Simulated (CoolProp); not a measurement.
A single-stage vapour-compression cycle with the fluid: evaporating at 315.15 K (dew point), condensing at 379.15 K (bubble point), superheat 0 K, subcooling 0 K, compressor efficiency 0.8, no pressure losses. The same conditions are run with several fluids, on thermodynamics alone (safety and materials aside).

The numbers come from the reference Helmholtz-energy equation of state of each fluid (cyclopropane: Polt 1992; diethyl ether: Thol 2014; ethanol: Schroeder 2014; isopentane: Lemmon 2006; chloromethane (R40): Thol 2014; R236EA: Rui 2013) in CoolProp. The equations of Platzer and Polt are older, rougher fits.

Question: Rank cyclopropane, diethyl ether, ethanol, isopentane, chloromethane (R40), R236EA by cooling COP, highest first.

Answer: ethanol (3.34), chloromethane (R40) (2.77), diethyl ether (2.64), isopentane (2.51), cyclopropane (2.28), R236EA (2.00)

```
fluid                pressure ratio  discharge temperature (K)  refrigerating effect (kJ/kg)  volumetric capacity (kJ/m³)
-------------------  --------------  -------------------------  ----------------------------  ---------------------------
cyclopropane                   3.63                      397.2                           191                         4140
diethyl ether                  5.69                      379.2                           189                          744
ethanol                        13.9                      446.0                           716                          252
isopentane                     5.08                      379.1                           168                          792
chloromethane (R40)            3.93                      429.9                           233                         4830
R236EA                         4.98                      379.1                          56.9                         1330
```

The compression ends wet for: diethyl ether; isopentane; R236EA.
